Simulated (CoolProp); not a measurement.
The fluid at 293.15 K and 0.0199 MPa expands adiabatically to 0.00533 MPa with isentropic efficiency 0.7. The same conditions are run with several fluids, on thermodynamics alone (safety and materials aside).

The numbers come from the reference Helmholtz-energy equation of state of each fluid (n-perfluorohexane: Gao 2022; R1234ze(E): Thol 2016; R124: de Vries 1995; R123: Younglove 1994; cis-2-butene: Lemmon 2005) in CoolProp.

Problem. Rank n-perfluorohexane, R1234ze(E), R124, R123, cis-2-butene by work (kJ/kg), highest first.

Solution. cis-2-butene (37.2), R1234ze(E) (18.6), R124 (15.5), R123 (13.8), n-perfluorohexane (6.45)

| fluid | final temperature (K) | final density (kg/m³) |
|---|---|---|
| n-perfluorohexane | 284.7 | 0.765 |
| R1234ze(E) | 271.0 | 0.270 |
| R124 | 270.8 | 0.324 |
| R123 | 271.4 | 0.362 |
| cis-2-butene | 265.6 | 0.136 |
